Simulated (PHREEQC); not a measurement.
Consider water at 15 °C with 0.67 mol LiCl, 0.29 mol K2SO4 and 4.9 mol KBr per kg of water. Closed to the air; pH follows from the charge balance.

All values are PHREEQC results (Pitzer model, pitzer.dat), not measurements.

Q: Give the saturation index SI = log(IAP/K) of Arcanite (K2SO4), Sylvite (KCl), before anything precipitates. Which could form?

A: Arcanite +0.69; Sylvite -0.59. Supersaturated: Arcanite.
